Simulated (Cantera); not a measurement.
Input (Python, Cantera) and output of one run.

```python
import numpy as np
import cantera as ct

gas_names = [...]  # 139 gases of nasa_gas.yaml made of C, H, N, O, Ti
cond_names = """
    C(gr) C6H6(L) C7H8(L) C8H18(L),n-octa H2O(s) H2O(L) Ti(a) Ti(b) Ti(L) TiC(s) TiC(L) TiN(s) TiN(L)
    TiO(a) TiO(b) TiO(L) TiO2(ru) TiO2(L) Ti2O3(a) Ti2O3(b) Ti2O3(L) Ti3O5(a) Ti3O5(b) Ti3O5(L) Ti4O7(s)
    Ti4O7(L)
""".split()


# ... load() reads the species with a 1 bar reference pressure and builds the phases ...
atoms = {
    'Ti(NMe2)4': {'Ti': 1, 'C': 8, 'H': 24, 'N': 4},
    'H2': {'H': 2},
    'N2': {'N': 2},
    'H2O': {'H': 2, 'O': 1},
}
top_T = {'C(gr)': 4500}  # K; cautious upper limits of use, not melting points


# ... equilibrate(T, P, feed) seeds the gas with the atoms and calls Mixture.equilibrate('TP', solver="vcs", rtol=1e-11, max_steps=5000) ...
results = []
feed = {'Ti(NMe2)4': 1, 'H2': 240, 'N2': 69, 'H2O': 2.6}  # mol
T = 1875  # K
P = 10000  # Pa
mix = equilibrate(T, P, feed)
results.append((T, P, feed, dict(zip(mix.species_names, mix.species_moles))))
print(gas.report(threshold=1e-05))
for i in range(1, mix.n_phases):
    print(f"{mix.phase(i).name:16s} {mix.phase_moles(i):12.5e} mol")
```

It prints:

```
       temperature   1875 K
          pressure   10000 Pa
           density   0.0050611 kg/m^3
  mean mol. weight   7.8901 kg/kmol
   phase of matter   gas

                          1 kg             1 kmol
                     ---------------   ---------------
          enthalpy        6.2817e+06        4.9563e+07  J
   internal energy        4.3059e+06        3.3974e+07  J
           entropy             28509        2.2494e+05  J/K
    Gibbs function       -4.7172e+07       -3.7219e+08  J
 heat capacity c_p              4346             34290  J/K
 heat capacity c_v            3292.2             25976  J/K

                      mass frac. Y      mole frac. X     chem. pot. / RT
                     ---------------   ---------------   ---------------
               CH4        7.3423e-05         3.611e-05           -46.306
                CO          0.028098          0.007915           -41.716
    C2H2,acetylene        0.00080715        0.00024459           -27.097
                 H        0.00023268         0.0018213           -10.919
               HCN          0.012148         0.0035465           -28.832
               HNC        0.00054187         0.0001582           -28.832
                H2           0.19725           0.77199           -21.838
                N2           0.76084           0.21429           -30.568
     [ +131 minor]        8.0627e-06         3.283e-06

C(gr)             3.00959e+00 mol
Ti(b)             0.00000e+00 mol
TiC(s)            1.00000e+00 mol
TiN(s)            0.00000e+00 mol
TiO(b)            0.00000e+00 mol
TiO2(ru)          0.00000e+00 mol
Ti2O3(b)          0.00000e+00 mol
Ti3O5(b)          0.00000e+00 mol
Ti4O7(s)          0.00000e+00 mol
```

Method: chemical equilibrium by Gibbs-energy minimisation in Cantera with the NASA 1993 tables (ideal gas, pure condensed phases). The feed counts by its element totals alone. TiC: taken at fixed stoichiometry.
